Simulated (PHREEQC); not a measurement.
PHREEQC input (ion-association model, phreeqc.dat):

```
SOLUTION 1
  temp 25
  units mol/kgw
  pH 7 charge
  F 0.008568
  K 0.0066
  Si 7.8e-05
  N(-3) 0.000156
  Cl 0.00132
END
```

Output:

```
Initial solution 1.

-----------------------------Solution composition------------------------------

	Elements           Molality       Moles

	Cl                1.320e-03   1.320e-03
	F                 8.568e-03   8.568e-03
	K                 6.600e-03   6.600e-03
	N(-3)             1.560e-04   1.560e-04
	Si                7.800e-05   7.800e-05

----------------------------Description of solution----------------------------

                                       pH  =   3.497      Charge balance
                                       pe  =   4.000
    Specific Conductance (µS/cm,  25°C)  = 963
                        Density (g/cm³)  =   0.99740
                               Volume (L)  =   1.00308
                        Activity of water  =   1.000
                 Ionic strength (mol/kgw)  =   7.178e-03
                       Mass of water (kg)  =   1.000e+00
                 Total alkalinity (eq/kg)  =  -3.132e-03
                       Temperature (°C)  =  25.00
                  Electrical balance (eq)  =  -4.832e-15
 Percent error, 100*(Cat-|An|)/(Cat+|An|)  =  -0.00
                               Iterations  =  19
                                  Total H  = 1.110159e+02
                                  Total O  = 5.550622e+01

----------------------------Distribution of species----------------------------

                                               Log       Log       Log    mole V
   Species          Molality    Activity  Molality  Activity     Gamma  cm³/mol

   H+              3.445e-04   3.181e-04    -3.463    -3.497    -0.035      0.00
   OH-             3.483e-11   3.181e-11   -10.458   -10.497    -0.039     -4.05
   H2O             5.551e+01   9.997e-01     1.744    -0.000     0.000     18.07
Cl            1.320e-03
   Cl-             1.320e-03   1.206e-03    -2.879    -2.919    -0.039     18.12
F             8.568e-03
   F-              5.573e-03   5.090e-03    -2.254    -2.293    -0.039     -1.27
   HF              2.424e-03   2.428e-03    -2.615    -2.615     0.001     12.50
   SiF6-2          7.780e-05   5.486e-05    -4.109    -4.261    -0.152     42.77
   HF2-            5.185e-05   4.743e-05    -4.285    -4.324    -0.039     22.11
H(0)          1.431e-18
   H2              7.153e-19   7.165e-19   -18.146   -18.145     0.001     28.61
K             6.600e-03
   K+              6.600e-03   6.029e-03    -2.180    -2.220    -0.039      9.06
N(-3)         1.560e-04
   NH4+            1.560e-04   1.421e-04    -3.807    -3.847    -0.040     18.01
   NH3             2.542e-10   2.546e-10    -9.595    -9.594     0.001     24.42
O(0)          0.000e+00
   O2              0.000e+00   0.000e+00   -56.091   -56.091     0.001     30.40
Si            7.800e-05
   SiF6-2          7.780e-05   5.486e-05    -4.109    -4.261    -0.152     42.77
   H4SiO4          2.029e-07   2.032e-07    -6.693    -6.692     0.001     52.08
   H3SiO4-         1.030e-13   9.420e-14   -12.987   -13.026    -0.039     28.02
   H2SiO4-2        2.847e-23   2.014e-23   -22.546   -22.696    -0.150     (0)

------------------------------Saturation indices-------------------------------

  Phase               SI** log IAP   log K(298 K,   1 atm)

  Chalcedony       -3.14     -6.69   -3.55  SiO2
  H2(g)           -15.04    -18.14   -3.10  H2
  H2O(g)           -1.50     -0.00    1.50  H2O
  NH3(g)          -11.39     -9.59    1.80  NH3
  O2(g)           -53.20    -56.09   -2.89  O2
  Quartz           -2.71     -6.69   -3.98  SiO2
  SiO2(a)          -3.98     -6.69   -2.71  SiO2
  Sylvite          -6.04     -5.14    0.90  KCl

**For a gas, SI = log10(fugacity). Fugacity = pressure * phi / 1 atm.
  For ideal gases, phi = 1.
```

This is a speciation only: nothing precipitates in the calculation. Species that the database lacks are ignored. SiF6-2 is the database's only silicon fluoride. Rows of some solids may be left out of the saturation table. The pe isn't typed and stays at its default of 4, so the indices of metals, sulfur and redox gases mean little.
